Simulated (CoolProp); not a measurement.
The fluid at 450.31 K and 11.7 MPa is throttled through a valve to 0.551 MPa with no heat exchange. The same conditions are run with several fluids, on thermodynamics alone (safety and materials aside).

Model: reference Helmholtz-energy equation of state of each fluid (R113: Marx 1992; R21: Platzer 1990; n-heptane: Span 2003; diethyl ether: Thol 2014; 1,2-dichloroethane: Thol 2015), in CoolProp. The equations of Platzer and Polt are older, rougher fits.

| fluid | temperature change (K) | final phase | final density (kg/m³) |
|---|---|---|---|
| R113 | … | … | 64.1 |
| R21 | … | … | … |
| n-heptane | … | two-phase, vapour fraction 0.106 | 134 |
| diethyl ether | -84.5 | two-phase, vapour fraction 0.768 | … |
| 1,2-dichloroethane | -28.2 | two-phase, vapour fraction 0.154 | … |

**Question.** Fill in the missing entries.

**Answer.** 
- R113, temperature change (K): -67.0
- R113, final phase: two-phase, vapour fraction 0.574
- R21, temperature change (K): -115.1
- R21, final phase: two-phase, vapour fraction 0.647
- R21, final density (kg/m³): 35.1
- n-heptane, temperature change (K): -8.4
- diethyl ether, final density (kg/m³): 20.2
- 1,2-dichloroethane, final density (kg/m³): 103
